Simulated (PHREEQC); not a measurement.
Part of a PHREEQC output (ion-association model, phreeqc.dat) (species under 1e-09 mol/kgw left out):

```
Initial solution 1.

-----------------------------Solution composition------------------------------

	Elements           Molality       Moles

	Cl                9.200e-03   9.200e-03
	Cu(2)             1.300e-01   1.300e-01
	N(5)              2.600e-01   2.600e-01
	Na                9.200e-03   9.200e-03
	S(6)              5.500e-04   5.500e-04

----------------------------Description of solution----------------------------

                                       pH  =   3.072      Charge balance
                                       pe  =   4.000
    Specific Conductance (µS/cm,  20°C)  = 19899
                        Density (g/cm³)  =   1.01850
                               Volume (L)  =   1.00635
                        Activity of water  =   0.993
                 Ionic strength (mol/kgw)  =   3.983e-01
                       Mass of water (kg)  =   1.000e+00
                 Total alkalinity (eq/kg)  =  -1.100e-03
                       Temperature (°C)  =  20.00
                  Electrical balance (eq)  =   5.835e-15
 Percent error, 100*(Cat-|An|)/(Cat+|An|)  =   0.00
                               Iterations  =   9
                                  Total H  = 1.110135e+02
                                  Total O  = 5.628842e+01

----------------------------Distribution of species----------------------------

                                               Log       Log       Log    mole V
   Species          Molality    Activity  Molality  Activity     Gamma  cm³/mol

   H+              1.096e-03   8.475e-04    -2.960    -3.072    -0.112      0.00
   H2O             5.551e+01   9.930e-01     1.744    -0.003     0.000     18.05
Cl            9.200e-03
   Cl-             8.574e-03   5.723e-03    -2.067    -2.242    -0.176     18.44
   CuCl+           6.240e-04   4.174e-04    -3.205    -3.379    -0.175      2.81
   CuCl2           1.108e-06   1.214e-06    -5.956    -5.916     0.040     24.79
Cu(2)         1.300e-01
   Cu+2            1.291e-01   3.476e-02    -0.889    -1.459    -0.570    -25.53
   CuCl+           6.240e-04   4.174e-04    -3.205    -3.379    -0.175      2.81
   CuSO4           3.183e-04   3.489e-04    -3.497    -3.457     0.040     12.42
   CuCl2           1.108e-06   1.214e-06    -5.956    -5.916     0.040     24.79
   CuOH+           6.088e-07   4.072e-07    -6.215    -6.390    -0.175     (0)
   Cu2(OH)2+2      1.522e-07   4.380e-08    -6.818    -7.359    -0.541     (0)
N(5)          2.600e-01
   NO3-            2.600e-01   1.652e-01    -0.585    -0.782    -0.197     29.58
Na            9.200e-03
   Na+             9.198e-03   6.656e-03    -2.036    -2.177    -0.140     -0.97
   NaSO4-          2.328e-06   1.645e-06    -5.633    -5.784    -0.151     19.37
S(6)          5.500e-04
   CuSO4           3.183e-04   3.489e-04    -3.497    -3.457     0.040     12.42
   SO4-2           2.242e-04   5.093e-05    -3.649    -4.293    -0.644     15.96
   HSO4-           5.149e-06   3.771e-06    -5.288    -5.423    -0.135     40.42
   NaSO4-          2.328e-06   1.645e-06    -5.633    -5.784    -0.151     19.37

------------------------------Saturation indices-------------------------------

  Phase               SI** log IAP   log K(293 K,   1 atm)

  H2(g)           -14.18    -17.27   -3.09  H2
  H2O(g)           -1.64     -0.00    1.63  H2O
  Halite           -5.99     -4.42    1.57  NaCl
  O2(g)           -56.63    -59.48   -2.85  O2

**For a gas, SI = log10(fugacity). Fugacity = pressure * phi / 1 atm.
  For ideal gases, phi = 1.
```

Problem. What share of the Cl does its main species hold, and what mean charge does dissolved Cl carry?

Solution. Cl- holds 93 % of the Cl; over all its species the charge per Cl is -0.86.

No solid was allowed to form. Rows of some solids may be left out of the saturation table. The pe isn't typed and stays at its default of 4, so the indices of metals, sulfur and redox gases mean little.
